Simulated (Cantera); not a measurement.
What does this Cantera script print?

```python
import numpy as np
import cantera as ct

gas_names = """
    NO
""".split()
cond_names = """
    Cr2O3(s) Cr2O3(L) CrN(s) Cr2N(s)
""".split()


# ... load() reads the species with a 1 bar reference pressure and builds the phases ...
species = {s.name: s for s in load("nasa_gas.yaml", gas_names) + load("nasa_condensed.yaml", cond_names)}
# Each term lists the table entries of one substance; the one whose range holds T is used.
reactions = {
    'Cr2O3 + 8 CrN = 5 Cr2N + 3 NO(g)':
        [(-1, ['Cr2O3(s)', 'Cr2O3(L)']), (-8, ['CrN(s)']), (5, ['Cr2N(s)']), (3, ['NO'])],
}


def pick(names, T):
    return next(species[n] for n in names if species[n].thermo.min_temp <= T <= species[n].thermo.max_temp)


results = []
for label, terms in reactions.items():
    print(label)
    print("     T/K   dH/kJ  dS/(J/K)   dG/kJ   log10 K")
    for T in [850, 900, 950, 1000, 1050, 1100, 1150, 1200, 1250, 1300, 1350]:
        used = [(nu, pick(names, T)) for nu, names in terms]
        dH = sum(nu * s.thermo.h(T) for nu, s in used) / 1e6
        dS = sum(nu * s.thermo.s(T) for nu, s in used) / 1e3
        dG = dH - T * dS / 1e3
        logK = -dG * 1e6 / (ct.gas_constant * T * np.log(10))
        results.append((label, T, dH, dS, dG, logK, [s.name for _, s in used]))
        print(f"{T:8g} {dH:8.1f} {dS:8.1f} {dG:8.1f} {logK:8.2f}")
```

Result:

```
Cr2O3 + 8 CrN = 5 Cr2N + 3 NO(g)
     T/K   dH/kJ  dS/(J/K)   dG/kJ   log10 K
     850   1698.9    533.0   1245.9   -76.56
     900   1698.5    532.5   1219.2   -70.76
     950   1698.3    532.4   1192.6   -65.57
    1000   1698.4    532.4   1166.0   -60.90
    1050   1698.7    532.7   1139.4   -56.68
    1100   1699.1    533.1   1112.7   -52.84
    1150   1699.8    533.7   1086.0   -49.33
    1200   1700.7    534.5   1059.3   -46.11
    1250   1701.9    535.4   1032.6   -43.15
    1300   1703.2    536.5   1005.8   -40.41
    1350   1704.7    537.6    978.9   -37.88
```

Standard-state values (1 bar) from the NASA 1993 polynomials, evaluated with Cantera. Condensed species are held in their standard states even where they would react or evaporate.
